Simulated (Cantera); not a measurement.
Input (Python, Cantera) and output of one run.

```python
import numpy as np
import cantera as ct

gas_names = """
    NF3 BF3 N2
""".split()
cond_names = """
    B(b) B(L)
""".split()


# ... load() reads the species with a 1 bar reference pressure and builds the phases ...
species = {s.name: s for s in load("nasa_gas.yaml", gas_names) + load("nasa_condensed.yaml", cond_names)}
# Each term lists the table entries of one substance; the one whose range holds T is used.
reactions = {
    '2 NF3(g) + 2 B = 2 BF3(g) + N2(g)':
        [(-2, ['NF3']), (-2, ['B(b)', 'B(L)']), (2, ['BF3']), (1, ['N2'])],
}


def pick(names, T):
    return next(species[n] for n in names if species[n].thermo.min_temp <= T <= species[n].thermo.max_temp)


results = []
for label, terms in reactions.items():
    print(label)
    print("     T/K   dH/kJ  dS/(J/K)   dG/kJ   log10 K")
    for T in [300, 1875, 1975, 2075, 2175, 2275, 2375, 2475]:
        used = [(nu, pick(names, T)) for nu, names in terms]
        dH = sum(nu * s.thermo.h(T) for nu, s in used) / 1e6
        dS = sum(nu * s.thermo.s(T) for nu, s in used) / 1e3
        dG = dH - T * dS / 1e3
        logK = -dG * 1e6 / (ct.gas_constant * T * np.log(10))
        results.append((label, T, dH, dS, dG, logK, [s.name for _, s in used]))
        print(f"{T:8g} {dH:8.1f} {dS:8.1f} {dG:8.1f} {logK:8.2f}")
```

It prints:

```
2 NF3(g) + 2 B = 2 BF3(g) + N2(g)
     T/K   dH/kJ  dS/(J/K)   dG/kJ   log10 K
     300  -2007.9    167.1  -2058.0   358.32
    1875  -2047.2    127.9  -2286.9    63.71
    1975  -2050.4    126.2  -2299.6    60.82
    2075  -2053.7    124.6  -2312.1    58.20
    2175  -2057.1    123.0  -2324.5    55.82
    2275  -2060.5    121.4  -2336.7    53.65
    2375  -2164.5     77.1  -2347.7    51.63
    2475  -2168.3     75.6  -2355.4    49.71
```

Source: NASA polynomial tables (part measured, part estimated), evaluated in Cantera. Condensed species are held in their standard states even where they would react or evaporate.
